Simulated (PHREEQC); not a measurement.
0.023 g of hydrous ferric oxide (600 m²/g; 0.2 weak and 0.005 strong sites per Fe, Dzombak-Morel constants, diffuse double layer) in 1 kg of water with 0.3 mol/kgw of an inert sodium salt, at 25 °C; the pH is set by adding NaOH or the inert anion's acid. O2 is buffered at 0.21 atm. CO2 from the air is kept out. No solid was allowed to form.

Base run: PHREEQC, ion-association model, wateq4f.dat. Each further column changes one thing. The table gives surface potential ψ (mV).

| pH | base | background salt from 0.3 to 0.03 mol/kgw | oxide from 0.023 to 0.11 g/kgw | 1.3e-05 mol/kgw CdCl2 added |
|---|---|---|---|---|
| 4 | 123 | 169 | 123 | 123 |
| 4.38 | 120 | 160 | 120 | 120 |
| 5.12 | 107 | 137 | 107 | 107 |
| 5.5 | 98 | 123 | 98 | 98 |
| 6.25 | 74 | 93 | 74 | 75 |
| 6.62 | 61 | 76 | 61 | 62 |
| 7.38 | 31 | 38 | 31 | 34 |
| 7.75 | 15 | 19 | 15 | 22 |
| 8.5 | -17 | -21 | -17 | 1 |
| 8.88 | -33 | -40 | -33 | -11 |
| 9.62 | -62 | -77 | -62 | -38 |
| 10 | -75 | -94 | -75 | -52 |
